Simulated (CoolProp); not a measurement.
The fluid at 380.71 K and 0.314 MPa is throttled through a valve to 0.19 MPa with no heat exchange. The same conditions are run with several fluids, on thermodynamics alone (safety and materials aside).

Values from CoolProp's reference Helmholtz-energy equation of state of each fluid (propane: Lemmon 2009; R124: de Vries 1995; R152A: Outcalt 1996; oxygen: Schmidt 1985; isopentane: Lemmon 2006).

**Question.** Rank propane, R124, R152A, oxygen, isopentane by temperature change (K), highest first.

**Answer.** oxygen (-0.2), propane (-1.0), R124 (-1.3), R152A (-1.5), isopentane (-1.8)

| fluid | final density (kg/m³) |
|---|---|
| propane | 2.69 |
| R124 | 8.40 |
| R152A | 4.05 |
| oxygen | 1.92 |
| isopentane | 4.52 |

Above 300 K oxygen's equation is extrapolated.
